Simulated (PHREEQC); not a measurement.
Part of a PHREEQC output (ion-association model, wateq4f.dat) (species under 1e-09 mol/kgw left out):

```
Initial solution 1.

-----------------------------Solution composition------------------------------

	Elements           Molality       Moles

	As(5)             1.100e-02   1.100e-02
	K                 8.700e-03   8.700e-03
	P                 8.700e-03   8.700e-03
	S(6)              2.900e-02   2.900e-02

----------------------------Description of solution----------------------------

                                       pH  =   1.522      Charge balance
                                       pe  =   4.000
                        Activity of water  =   0.998
                 Ionic strength (mol/kgw)  =   5.476e-02
                       Mass of water (kg)  =   1.000e+00
                 Total alkalinity (eq/kg)  =  -6.900e-02
                       Temperature (°C)  =  25.00
                  Electrical balance (eq)  =  -1.388e-17
 Percent error, 100*(Cat-|An|)/(Cat+|An|)  =  -0.00
                               Iterations  =  11
                                  Total H  = 1.111208e+02
                                  Total O  = 5.570102e+01

----------------------------Distribution of species----------------------------

                                               Log       Log       Log    mole V
   Species          Molality    Activity  Molality  Activity     Gamma  cm³/mol

   H+              3.536e-02   3.006e-02    -1.452    -1.522    -0.071      0.00
   H2O             5.551e+01   9.984e-01     1.744    -0.001     0.000     18.07
As(5)         1.100e-02
   H3AsO4          9.114e-03   9.229e-03    -2.040    -2.035     0.005     (0)
   H2AsO4-         1.886e-03   1.539e-03    -2.724    -2.813    -0.088     (0)
   HAsO4-2         7.992e-09   3.542e-09    -8.097    -8.451    -0.353     (0)
K             8.700e-03
   K+              8.414e-03   6.788e-03    -2.075    -2.168    -0.093     (0)
   KSO4-           2.864e-04   2.358e-04    -3.543    -3.627    -0.084     (0)
P             8.700e-03
   H3PO4           6.808e-03   6.894e-03    -2.167    -2.161     0.005     (0)
   H2PO4-          1.892e-03   1.558e-03    -2.723    -2.807    -0.084     (0)
   HPO4-2          7.120e-09   3.218e-09    -8.148    -8.492    -0.345     (0)
S(6)          2.900e-02
   HSO4-           1.772e-02   1.445e-02    -1.752    -1.840    -0.089     (0)
   SO4-2           1.099e-02   4.944e-03    -1.959    -2.306    -0.347     (0)
   KSO4-           2.864e-04   2.358e-04    -3.543    -3.627    -0.084     (0)

------------------------------Saturation indices-------------------------------

  Phase               SI** log IAP   log K(298 K,   1 atm)

  As2O5(cr)       -12.30     -4.07    8.23  As2O5
  H2(g)           -11.04    -14.19   -3.15  H2
  H2O(g)           -1.51     -0.00    1.51  H2O
  O2(g)           -61.10    -63.99   -2.89  O2

**For a gas, SI = log10(fugacity). Fugacity = pressure * phi / 1 atm.
  For ideal gases, phi = 1.
```

Q: What share of the S does its main species hold, and what mean charge does dissolved S carry?

A: HSO4- holds 61 % of the S; over all its species the charge per S is -1.38.

No solid was allowed to form. H3PO4, which wateq4f.dat lacks, is added to it with the constant of phreeqc.dat. Rows of some solids may be left out of the saturation table. The pe isn't typed and stays at its default of 4, so the indices of metals, sulfur and redox gases mean little.
